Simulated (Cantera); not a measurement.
**Dilute partial oxidation**

An isothermal, constant-pressure homogeneous reactor starts with 0.446 % C2H6, 0.397 % O2, 99.2 % N2, equivalence ratio 3.9, at 1275 K and 101000 Pa.

Computed with Cantera and GRI-Mech 3.0 (53 species, 325 reactions).

```csv
t (s),x C2H6,x O2,x CH2O,x CH2CO,x NO,x CO2,x NO2
5.00e-5,0.00446,0.00397,2.94e-9,<1e-12,<1e-12,1.28e-11,<1e-12
0.000123,0.00446,0.00397,2.39e-8,4.06e-11,<1e-12,3.81e-10,<1e-12
0.000302,0.00442,0.00396,5.32e-7,9.04e-9,<1e-12,1.25e-8,<1e-12
0.000743,0.00407,0.00393,1.01e-5,1.01e-6,1.96e-11,2.89e-7,<1e-12
0.00183,0.00294,0.00378,3.96e-5,1.89e-5,1.97e-10,2.19e-6,2.00e-12
0.00449,0.000758,0.00302,5.35e-5,0.000139,2.29e-9,1.99e-5,9.97e-12
0.0110,5.41e-5,0.00130,1.47e-5,9.70e-5,1.41e-8,0.000113,1.69e-11
0.0272,2.06e-5,0.000590,4.12e-6,3.81e-5,1.41e-8,0.000169,1.08e-11
0.0668,9.63e-6,0.000291,1.46e-6,1.92e-5,1.09e-8,0.000197,6.53e-12
0.164,4.53e-6,0.000142,5.66e-7,1.00e-5,8.29e-9,0.000215,3.83e-12
0.404,2.02e-6,6.53e-5,2.22e-7,4.73e-6,6.58e-9,0.000231,2.08e-12
0.993,8.18e-7,2.71e-5,8.26e-8,1.89e-6,5.54e-9,0.000245,<1e-12
2.44,3.01e-7,9.66e-6,2.80e-8,6.17e-7,4.86e-9,0.000259,<1e-12
6.00,1.25e-7,2.57e-6,7.67e-9,1.77e-7,4.29e-9,0.000277,<1e-12
```
x: mole fraction; the columns are a selection and need not sum to one.

Equilibrium at this temperature and pressure: C2H6 2.39e-10, O2 <1e-12, CH2O 4.75e-11, CH2CO 7.04e-11, NO <1e-12, CO2 1.27e-8, NO2 <1e-12 (gas phase only).
